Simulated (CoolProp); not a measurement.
A single-stage vapour-compression cycle with R1234yf: evaporating at 206.15 K (dew point), condensing at 260.15 K (bubble point), superheat 8 K, subcooling 0 K, compressor efficiency 0.75, no pressure losses. Each further row changes one setting.

The numbers come from the reference Helmholtz-energy equation of state, Lemmon 2022 in CoolProp.

| case | cooling COP | pressure ratio | discharge temperature (K) | refrigerating effect (kJ/kg) | volumetric capacity (kJ/m³) |
|---|---|---|---|---|---|
| as stated | 2.26 | 14.6 | 295.2 | 141 | 123 |
| evaporating temperature 211.15 K | 2.62 | 10.6 | 291.1 | 144 | 170 |
| condensing temperature 255.15 K | 2.56 | 12.0 | 289.1 | 147 | 129 |
| subcooling 5 K | 2.36 | 14.6 | 295.2 | 147 | 129 |
| superheat 18 K | 2.27 | 14.6 | 306.2 | 148 | 124 |
| compressor efficiency 0.65 | 1.96 | 14.6 | 305.5 | 141 | 123 |
